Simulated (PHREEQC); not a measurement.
Part of a PHREEQC output (ion-association model, wateq4f.dat) (species under 1e-09 mol/kgw left out):

```
Initial solution 1.

-----------------------------Solution composition------------------------------

	Elements           Molality       Moles

	Ag                1.300e-04   1.300e-04
	Cu(2)             2.300e-04   2.300e-04
	N(5)              3.446e-02   3.446e-02
	S(6)              6.500e-05   6.500e-05

----------------------------Description of solution----------------------------

                                       pH  =   1.530      Charge balance
                                       pe  =   4.000
                        Activity of water  =   0.999
                 Ionic strength (mol/kgw)  =   3.480e-02
                       Mass of water (kg)  =   1.000e+00
                 Total alkalinity (eq/kg)  =  -3.400e-02
                       Temperature (°C)  =  20.00
                  Electrical balance (eq)  =   2.287e-12
 Percent error, 100*(Cat-|An|)/(Cat+|An|)  =   0.00
                               Iterations  =  10
                                  Total H  = 1.110464e+02
                                  Total O  = 5.560986e+01

----------------------------Distribution of species----------------------------

                                               Log       Log       Log    mole V
   Species          Molality    Activity  Molality  Activity     Gamma  cm³/mol

   H+              3.396e-02   2.952e-02    -1.469    -1.530    -0.061      0.00
   H2O             5.551e+01   9.988e-01     1.744    -0.001     0.000     18.05
Ag            1.300e-04
   Ag+             1.284e-04   1.082e-04    -3.891    -3.966    -0.074     (0)
   AgNO3           1.579e-06   1.592e-06    -5.802    -5.798     0.003     (0)
   AgSO4-          3.095e-08   2.609e-08    -7.509    -7.584    -0.074     (0)
Cu(2)         2.300e-04
   Cu+2            2.297e-04   1.216e-04    -3.639    -3.915    -0.276     (0)
   CuSO4           3.070e-07   3.094e-07    -6.513    -6.509     0.003     (0)
N(5)          3.446e-02
   NO3-            3.446e-02   2.868e-02    -1.463    -1.542    -0.080     (0)
   AgNO3           1.579e-06   1.592e-06    -5.802    -5.798     0.003     (0)
S(6)          6.500e-05
   HSO4-           3.947e-05   3.329e-05    -4.404    -4.478    -0.074     (0)
   SO4-2           2.519e-05   1.291e-05    -4.599    -4.889    -0.290     (0)
   CuSO4           3.070e-07   3.094e-07    -6.513    -6.509     0.003     (0)
   AgSO4-          3.095e-08   2.609e-08    -7.509    -7.584    -0.074     (0)

------------------------------Saturation indices-------------------------------

  Phase               SI** log IAP   log K(293 K,   1 atm)

  Ag2O            -17.58     -4.87   12.71  Ag2O
  AgMetal           5.86     -7.97  -13.83  Ag
  Antlerite       -18.81    -10.52    8.29  Cu3(OH)4SO4
  Brochantite     -26.71    -11.37   15.34  Cu4(OH)6SO4
  Chalcanthite     -6.15     -8.81   -2.66  CuSO4:5H2O
  Cu(OH)2          -9.69     -0.86    8.83  Cu(OH)2
  Cu2(OH)3NO3     -14.24     -4.78    9.46  Cu2(OH)3NO3
  CuOCuSO4        -21.63     -9.66   11.97  CuO:CuSO4
  CuSO4           -12.04     -8.80    3.24  CuSO4
  H2(g)           -11.06    -14.19   -3.13  H2
  H2O(g)           -1.64     -0.00    1.64  H2O
  Langite         -28.66    -11.37   17.29  Cu4(OH)6SO4:H2O
  O2(g)           -62.79    -65.65   -2.85  O2
  Tenorite         -8.67     -0.86    7.81  CuO

**For a gas, SI = log10(fugacity). Fugacity = pressure * phi / 1 atm.
  For ideal gases, phi = 1.
```

Problem. What share of the Ag does its main species hold, and what mean charge does dissolved Ag carry?

Solution. Ag+ holds 99 % of the Ag; over all its species the charge per Ag is 0.99.

This is a speciation only: nothing precipitates in the calculation. Rows of some solids may be left out of the saturation table. The pe isn't typed and stays at its default of 4, so the indices of metals, sulfur and redox gases mean little.
